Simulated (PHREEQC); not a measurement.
Dissolve 0.002 mol/kgw NaOH, 0.00015 mol/kgw K2SiO3 and 7.9e-05 mol/kgw HNO3 at 25 °C. Closed to the air; pH follows from the charge balance.

The numbers come from PHREEQC with the ion-association model, wateq4f.dat.

Question: Give the saturation index SI = log(IAP/K) of Chalcedony (SiO2), SiO2(a) (SiO2), before anything precipitates. Which could form?

Answer: Chalcedony -1.78; SiO2(a) -2.62. All of them are undersaturated. (pH 11.29.)
